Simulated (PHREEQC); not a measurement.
Part of a PHREEQC output (ion-association model, phreeqc.dat) (species under 1e-09 mol/kgw left out):

```
Initial solution 1.

-----------------------------Solution composition------------------------------

	Elements           Molality       Moles

	Cl                7.300e-03   7.300e-03
	Na                2.560e-02   2.560e-02
	S(6)              1.700e-02   1.700e-02

----------------------------Description of solution----------------------------

                                       pH  =   2.042      Charge balance
                                       pe  =   4.000
    Specific Conductance (µS/cm,  20°C)  = 5717
                        Density (g/cm³)  =   1.00022
                               Volume (L)  =   1.00227
                        Activity of water  =   0.999
                 Ionic strength (mol/kgw)  =   4.680e-02
                       Mass of water (kg)  =   1.000e+00
                 Total alkalinity (eq/kg)  =  -1.570e-02
                       Temperature (°C)  =  20.00
                  Electrical balance (eq)  =  -1.041e-17
 Percent error, 100*(Cat-|An|)/(Cat+|An|)  =  -0.00
                               Iterations  =  10
                                  Total H  = 1.110281e+02
                                  Total O  = 5.557422e+01

----------------------------Distribution of species----------------------------

                                               Log       Log       Log    mole V
   Species          Molality    Activity  Molality  Activity     Gamma  cm³/mol

   H+              1.059e-02   9.080e-03    -1.975    -2.042    -0.067      0.00
   H2O             5.551e+01   9.990e-01     1.744    -0.000     0.000     18.05
Cl            7.300e-03
   Cl-             7.300e-03   5.986e-03    -2.137    -2.223    -0.086     18.07
Na            2.560e-02
   Na+             2.496e-02   2.071e-02    -1.603    -1.684    -0.081     -1.50
   NaSO4-          6.418e-04   5.349e-04    -3.193    -3.272    -0.079     15.48
S(6)          1.700e-02
   SO4-2           1.125e-02   5.322e-03    -1.949    -2.274    -0.325     14.46
   HSO4-           5.110e-03   4.223e-03    -2.292    -2.374    -0.083     40.07
   NaSO4-          6.418e-04   5.349e-04    -3.193    -3.272    -0.079     15.48

------------------------------Saturation indices-------------------------------

  Phase               SI** log IAP   log K(293 K,   1 atm)

  H2(g)           -12.12    -15.21   -3.09  H2
  H2O(g)           -1.63     -0.00    1.63  H2O
  Halite           -5.47     -3.91    1.57  NaCl
  O2(g)           -60.74    -63.60   -2.85  O2

**For a gas, SI = log10(fugacity). Fugacity = pressure * phi / 1 atm.
  For ideal gases, phi = 1.
```

Question: What share of the S does its main species hold, and what mean charge does dissolved S carry?

Answer: SO4-2 holds 66 % of the S; over all its species the charge per S is -1.66.

This is a speciation only: nothing precipitates in the calculation. Rows of some solids may be left out of the saturation table. The pe isn't typed and stays at its default of 4, so the indices of metals, sulfur and redox gases mean little.
